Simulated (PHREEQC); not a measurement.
Silver or lead bath

Dissolve 0.02 mol/kgw Pb(NO3)2 and 4.9e-05 mol/kgw NaCl at 70 °C. It is in equilibrium with CO2 at log p = -3.5 (atm). Otherwise closed; pH follows from the charge balance.

All values are PHREEQC results (ion-association model, phreeqc.dat), not measurements.

Task: Give the saturation index SI = log(IAP/K) of Cerussite (PbCO3), Pb(OH)2 (Pb(OH)2), before anything precipitates. Which could form?

Result: Cerussite -1.73; Pb(OH)2 +0.58. Supersaturated: Pb(OH)2. (pH 4.78.)

Constants without temperature data keep their 25 °C values here.
